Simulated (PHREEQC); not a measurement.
Part of a PHREEQC output (ion-association model, phreeqc.dat) (species under 1e-09 mol/kgw left out):

```
Initial solution 1.

-----------------------------Solution composition------------------------------

	Elements           Molality       Moles

	B                 1.300e-03   1.300e-03
	Cu(2)             1.900e-01   1.900e-01
	F                 5.200e-03   5.200e-03
	Na                2.200e-03   2.200e-03
	S(6)              1.911e-01   1.911e-01

----------------------------Description of solution----------------------------

                                       pH  =   3.132      Charge balance
                                       pe  =   4.000
    Specific Conductance (µS/cm,  25°C)  = 13930
                        Density (g/cm³)  =   1.02698
                               Volume (L)  =   1.00357
                        Activity of water  =   0.995
                 Ionic strength (mol/kgw)  =   3.675e-01
                       Mass of water (kg)  =   1.000e+00
                 Total alkalinity (eq/kg)  =  -5.200e-03
                       Temperature (°C)  =  25.00
                  Electrical balance (eq)  =  -5.801e-14
 Percent error, 100*(Cat-|An|)/(Cat+|An|)  =  -0.00
                               Iterations  =  10
                                  Total H  = 1.110197e+02
                                  Total O  = 5.627359e+01

----------------------------Distribution of species----------------------------

                                               Log       Log       Log    mole V
   Species          Molality    Activity  Molality  Activity     Gamma  cm³/mol

   H+              9.518e-04   7.376e-04    -3.021    -3.132    -0.111      0.00
   H2O             5.551e+01   9.951e-01     1.744    -0.002     0.000     18.07
B             1.300e-03
   H3BO3           9.246e-04   1.006e-03    -3.034    -2.997     0.037     39.23
   BF4-            2.434e-04   1.779e-04    -3.614    -3.750    -0.136     (0)
   BF2(OH)2-       6.572e-05   4.802e-05    -4.182    -4.319    -0.136     (0)
   BF3OH-          6.562e-05   4.795e-05    -4.183    -4.319    -0.136     (0)
   BF(OH)3-        6.735e-07   4.921e-07    -6.172    -6.308    -0.136     (0)
   H2BO3-          1.074e-09   7.850e-10    -8.969    -9.105    -0.136     (0)
Cu(2)         1.900e-01
   CuSO4           9.818e-02   1.068e-01    -1.008    -0.971     0.037     13.09
   Cu+2            9.106e-02   2.488e-02    -1.041    -1.604    -0.563    -25.55
   CuF+            7.612e-04   5.562e-04    -3.119    -3.255    -0.136     (0)
   CuOH+           4.989e-07   3.356e-07    -6.302    -6.474    -0.172     (0)
   Cu2(OH)2+2      1.729e-07   4.930e-08    -6.762    -7.307    -0.545     (0)
F             5.200e-03
   F-              1.869e-03   1.229e-03    -2.728    -2.911    -0.182     -0.77
   HF              1.249e-03   1.359e-03    -2.904    -2.867     0.037     12.50
   CuF+            7.612e-04   5.562e-04    -3.119    -3.255    -0.136     (0)
   BF4-            2.434e-04   1.779e-04    -3.614    -3.750    -0.136     (0)
   BF2(OH)2-       6.572e-05   4.802e-05    -4.182    -4.319    -0.136     (0)
   BF3OH-          6.562e-05   4.795e-05    -4.183    -4.319    -0.136     (0)
   HF2-            8.767e-06   6.406e-06    -5.057    -5.193    -0.136     22.60
   NaF             9.334e-07   1.016e-06    -6.030    -5.993     0.037      7.26
   BF(OH)3-        6.735e-07   4.921e-07    -6.172    -6.308    -0.136     (0)
Na            2.200e-03
   Na+             1.986e-03   1.437e-03    -2.702    -2.843    -0.140     -0.75
   NaSO4-          2.135e-04   1.515e-04    -3.671    -3.820    -0.149     19.09
   NaF             9.334e-07   1.016e-06    -6.030    -5.993     0.037      7.26
S(6)          1.911e-01
   CuSO4           9.818e-02   1.068e-01    -1.008    -0.971     0.037     13.09
   SO4-2           9.065e-02   2.103e-02    -1.043    -1.677    -0.634     16.68
   HSO4-           2.064e-03   1.508e-03    -2.685    -2.821    -0.136     40.79
   NaSO4-          2.135e-04   1.515e-04    -3.671    -3.820    -0.149     19.09

------------------------------Saturation indices-------------------------------

  Phase               SI** log IAP   log K(298 K,   1 atm)

  H2(g)           -14.31    -17.41   -3.10  H2
  H2O(g)           -1.50     -0.00    1.50  H2O
  O2(g)           -54.66    -57.56   -2.89  O2

**For a gas, SI = log10(fugacity). Fugacity = pressure * phi / 1 atm.
  For ideal gases, phi = 1.
```

What share of the B does its main species hold, and what mean charge does dissolved B carry?

H3BO3 holds 71 % of the B; over all its species the charge per B is -0.29.

No solid was allowed to form. Real BF4- forms and hydrolyses slowly; the run takes it at equilibrium. Rows of some solids may be left out of the saturation table. The pe isn't typed and stays at its default of 4, so the indices of metals, sulfur and redox gases mean little.
